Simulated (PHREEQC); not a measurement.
Consider water at 25 °C with 0.012 mol/kgw AlCl3, 0.014 mol/kgw NiSO4 and 0.00021 mol/kgw LiI. Closed to the air; pH follows from the charge balance.

Model: ion-association model, wateq4f.dat, run in PHREEQC.

Question: Give the saturation index SI = log(IAP/K) of Basaluminite (Al4(OH)10SO4), Gibbsite (Al(OH)3), Al(OH)3(a) (Al(OH)3), before anything precipitates. Which could form?

Answer: Basaluminite +1.37; Gibbsite +0.54; Al(OH)3(a) -2.15. Supersaturated: Basaluminite, Gibbsite. (pH 3.90.)

A positive SI says that a solid can form, not how fast.
